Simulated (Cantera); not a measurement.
Reactions in the system N-O-Ti

Source: NASA polynomial tables (part measured, part estimated), evaluated in Cantera. Values are per mole of reaction as written; species without (g) are pure solids or liquids, kept so even where they would boil at 1 bar. TiN: taken at fixed stoichiometry.

Ti3O5 + 2 TiN = 5 TiO(g) + N2(g)

```
T (K)  ΔH° (kJ)  ΔS° (J/K)  ΔG° (kJ)  log10 K  condensed phases
-----  --------  ---------  --------  -------  ----------------
300      3406.4     1168.9    3055.7  -532.04  Ti3O5(s), TiN(s)
2500     2965.9      850.1     840.8   -17.57  Ti3O5(l), TiN(s)
2525     2961.8      848.4     819.5   -16.95  Ti3O5(l), TiN(s)
2550     2957.7      846.8     798.4   -16.35  Ti3O5(l), TiN(s)
2575     2953.5      845.2     777.2   -15.77  Ti3O5(l), TiN(s)
2600     2949.4      843.6     756.1   -15.19  Ti3O5(l), TiN(s)
2625     2945.2      842.0     735.0   -14.63  Ti3O5(l), TiN(s)
2650     2941.0      840.4     714.0   -14.07  Ti3O5(l), TiN(s)
```

3 Ti + 3 NO2(g) = 3 TiN + 2 O3(g)

```
T (K)  ΔH° (kJ)  ΔS° (J/K)  ΔG° (kJ)  log10 K  condensed phases
-----  --------  ---------  --------  -------  ----------------
300      -831.9     -243.9    -758.8   132.11     Ti(α), TiN(s)
2500     -849.0     -240.5    -247.6     5.17     Ti(l), TiN(s)
2525     -848.0     -240.2    -241.6     5.00     Ti(l), TiN(s)
2550     -847.0     -239.8    -235.6     4.83     Ti(l), TiN(s)
2575     -846.0     -239.4    -229.6     4.66     Ti(l), TiN(s)
2600     -844.9     -238.9    -223.6     4.49     Ti(l), TiN(s)
2625     -843.8     -238.5    -217.7     4.33     Ti(l), TiN(s)
2650     -842.6     -238.1    -211.7     4.17     Ti(l), TiN(s)
```
